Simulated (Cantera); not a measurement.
An isothermal, constant-pressure homogeneous reactor starts with 0.486 % C₂H₆, 0.406 % O₂, 99.1 % N₂, equivalence ratio 4.2, at 1400 K and 7500 Torr.

Detailed kinetics in Cantera: GRI-Mech 3.0 (53 species, 325 reactions).

x: mole fraction; the columns are a selection and need not sum to one.

```json
[
 {"t (s)": "5.00e-6", "x C₂H₆": "0.00485", "x O₂": "0.00406", "x HCN": "<1e-12", "x OH": "1.07e-8", "x NO": "<1e-12"},
 {"t (s)": "1.60e-5", "x C₂H₆": "0.00481", "x O₂": "0.00406", "x HCN": "<1e-12", "x OH": "1.13e-7", "x NO": "<1e-12"},
 {"t (s)": "5.13e-5", "x C₂H₆": "0.00435", "x O₂": "0.00401", "x HCN": "1.23e-10", "x OH": "5.43e-7", "x NO": "5.98e-11"},
 {"t (s)": "0.000164", "x C₂H₆": "0.00250", "x O₂": "0.00368", "x HCN": "1.60e-9", "x OH": "9.88e-7", "x NO": "7.66e-10"},
 {"t (s)": "0.000527", "x C₂H₆": "?", "x O₂": "?", "x HCN": "?", "x OH": "9.45e-7", "x NO": "?"},
 {"t (s)": "0.00169", "x C₂H₆": "2.85e-5", "x O₂": "0.000761", "x HCN": "7.51e-8", "x OH": "1.33e-7", "x NO": "1.58e-8"},
 {"t (s)": "0.00541", "x C₂H₆": "1.06e-5", "x O₂": "0.000312", "x HCN": "8.78e-8", "x OH": "2.75e-8", "x NO": "1.17e-8"},
 {"t (s)": "0.0173", "x C₂H₆": "?", "x O₂": "?", "x HCN": "9.23e-8", "x OH": "?", "x NO": "?"},
 {"t (s)": "0.0555", "x C₂H₆": "1.13e-6", "x O₂": "3.52e-5", "x HCN": "9.37e-8", "x OH": "2.73e-9", "x NO": "6.08e-9"},
 {"t (s)": "0.178", "x C₂H₆": "4.36e-7", "x O₂": "6.17e-6", "x HCN": "9.41e-8", "x OH": "1.39e-9", "x NO": "4.09e-9"},
 {"t (s)": "0.570", "x C₂H₆": "3.32e-7", "x O₂": "1.19e-7", "x HCN": "9.43e-8", "x OH": "1.16e-9", "x NO": "1.79e-9"},
 {"t (s)": "1.82", "x C₂H₆": "3.13e-7", "x O₂": "<1e-12", "x HCN": "9.44e-8", "x OH": "1.11e-9", "x NO": "1.52e-10"},
 {"t (s)": "5.85", "x C₂H₆": "2.77e-7", "x O₂": "<1e-12", "x HCN": "9.42e-8", "x OH": "1.03e-9", "x NO": "1.72e-11"},
 {"t (s)": "18.7", "x C₂H₆": "2.39e-7", "x O₂": "<1e-12", "x HCN": "9.35e-8", "x OH": "9.44e-10", "x NO": "1.51e-11"},
 {"t (s)": "60.0", "x C₂H₆": "2.20e-7", "x O₂": "<1e-12", "x HCN": "9.16e-8", "x OH": "7.98e-10", "x NO": "1.13e-11"}
]
```

### Question
Fill in the missing entries.

### Answer

- 0.000527, x C₂H₆: 0.000189
- 0.000527, x O₂: 0.00198
- 0.000527, x HCN: 3.45e-8
- 0.000527, x NO: 1.21e-8
- 0.0173, x C₂H₆: 3.74e-6
- 0.0173, x O₂: 0.000116
- 0.0173, x OH: 7.73e-9
- 0.0173, x NO: 8.40e-9
